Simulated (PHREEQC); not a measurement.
Model water analysis in mg/kgw, 20 °C, pH 4:

```
constituent  mg/kgw
-----------  ------
Na             1820
K              37.7
Ca               10
Mg              116
Cl              937
S(6) as SO4    2830
Mn(2)          23.8
Ba             2.75
```

Cl is adjusted to close the charge balance.
Valence states are taken as typed.

Equilibrium calculation in PHREEQC: Pitzer model, pitzer.dat.

Each row changes one thing in this solution. This is a speciation only: nothing precipitates in the calculation.

```json
[
 {"case": "as made", "ionic strength (mol/kgw)": "0.126", "HSO4- (mol/kgw)": "9.48e-5", "MgOH+ (mol/kgw)": "1.70e-11", "SI of Gypsum (CaSO4:2H2O)": "-1.71", "SI of Barite (BaSO4)": "+2.57"},
 {"case": "K from 37.7 to 18.9 mg/kgw", "ionic strength (mol/kgw)": "0.126", "HSO4- (mol/kgw)": "9.49e-5", "MgOH+ (mol/kgw)": "1.70e-11", "SI of Gypsum (CaSO4:2H2O)": "-1.71", "SI of Barite (BaSO4)": "+2.57"},
 {"case": "all concentrations times 4 at the same typed pH", "ionic strength (mol/kgw)": "0.504", "HSO4- (mol/kgw)": "[?]", "MgOH+ (mol/kgw)": "[?]", "SI of Gypsum (CaSO4:2H2O)": "-1.06", "SI of Barite (BaSO4)": "+3.09"}
]
```

Problem. Complete the blanks.

Solution. 
- all concentrations times 4 at the same typed pH, HSO4- (mol/kgw): 0.000207
- all concentrations times 4 at the same typed pH, MgOH+ (mol/kgw): 4.76e-11

Species that the database lacks are ignored. Some of these states are supersaturated (in Barite, for instance).
